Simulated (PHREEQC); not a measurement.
PHREEQC input (ion-association model, phreeqc.dat):

```
SOLUTION 1
  temp 25
  units mol/kgw
  pH 7 charge
  N(5) 0.1842
  K 0.18
END
```

Output (species under 1e-08 mol/kgw left out):

```
Initial solution 1.

-----------------------------Solution composition------------------------------

	Elements           Molality       Moles

	K                 1.800e-01   1.800e-01
	N(5)              1.842e-01   1.842e-01

----------------------------Description of solution----------------------------

                                       pH  =   2.473      Charge balance
                                       pe  =   4.000
    Specific Conductance (µS/cm,  25°C)  = 22131
                        Density (g/cm³)  =   1.00823
                               Volume (L)  =   1.01015
                        Activity of water  =   0.994
                 Ionic strength (mol/kgw)  =   1.842e-01
                       Mass of water (kg)  =   1.000e+00
                 Total alkalinity (eq/kg)  =  -4.200e-03
                       Temperature (°C)  =  25.00
                  Electrical balance (eq)  =   5.466e-14
 Percent error, 100*(Cat-|An|)/(Cat+|An|)  =   0.00
                               Iterations  =   8
                                  Total H  = 1.110166e+02
                                  Total O  = 5.605882e+01

----------------------------Distribution of species----------------------------

                                               Log       Log       Log    mole V
   Species          Molality    Activity  Molality  Activity     Gamma  cm³/mol

   H+              4.200e-03   3.363e-03    -2.377    -2.473    -0.096      0.00
   H2O             5.551e+01   9.937e-01     1.744    -0.003     0.000     18.07
K             1.800e-01
   K+              1.800e-01   1.293e-01    -0.745    -0.889    -0.144      9.33
N(5)          1.842e-01
   NO3-            1.842e-01   1.293e-01    -0.735    -0.889    -0.154     29.88

------------------------------Saturation indices-------------------------------

  Phase               SI** log IAP   log K(298 K,   1 atm)

  H2(g)           -13.00    -16.10   -3.10  H2
  H2O(g)           -1.51     -0.00    1.50  H2O
  O2(g)           -57.30    -60.19   -2.89  O2

**For a gas, SI = log10(fugacity). Fugacity = pressure * phi / 1 atm.
  For ideal gases, phi = 1.
```

No solid was allowed to form. Complexes and solids missing from the database can't appear. Rows of some solids may be left out of the saturation table. The pe isn't typed and stays at its default of 4, so the indices of metals, sulfur and redox gases mean little.
